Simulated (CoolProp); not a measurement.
The fluid at 293.15 K and 1.28 MPa flows at 11 m/s in a round tube of 1 mm bore and 1.5 µm roughness, fully developed (64/Re and Nu = 3.66 if laminar; Colebrook and Gnielinski if turbulent). The same conditions are run with several fluids, on thermodynamics alone (safety and materials aside).

Model: reference Helmholtz-energy equation of state of each fluid (R236EA: Rui 2013; R1234ze(E): Thol 2016; p-xylene: Zhou 2012; toluene: Lemmon 2006; n-heptane: Span 2003), in CoolProp.

```json
[
 {"fluid": "R236EA", "Reynolds number": "38000", "Darcy friction factor": "0.0262", "pressure drop (Pa/m)": "2290000", "heat-transfer coefficient (W/(m² K))": "22900", "mass flow (kg/h)": "45.0"},
 {"fluid": "R1234ze(E)", "Reynolds number": "64100", "Darcy friction factor": "0.0247", "pressure drop (Pa/m)": "1770000", "heat-transfer coefficient (W/(m² K))": "27500", "mass flow (kg/h)": "36.8"},
 {"fluid": "p-xylene", "Reynolds number": "14600", "Darcy friction factor": "0.0306", "pressure drop (Pa/m)": "1600000", "heat-transfer coefficient (W/(m² K))": "16300", "mass flow (kg/h)": "26.8"},
 {"fluid": "toluene", "Reynolds number": "16100", "Darcy friction factor": "0.0300", "pressure drop (Pa/m)": "1580000", "heat-transfer coefficient (W/(m² K))": "17600", "mass flow (kg/h)": "27.0"},
 {"fluid": "n-heptane", "Reynolds number": "18000", "Darcy friction factor": "0.0294", "pressure drop (Pa/m)": "1220000", "heat-transfer coefficient (W/(m² K))": "18300", "mass flow (kg/h)": "21.3"}
]
```

Transport values come from each fluid's own correlations; those of R236EA, R1234ze(E) are estimates that may be off by 10 % or more.
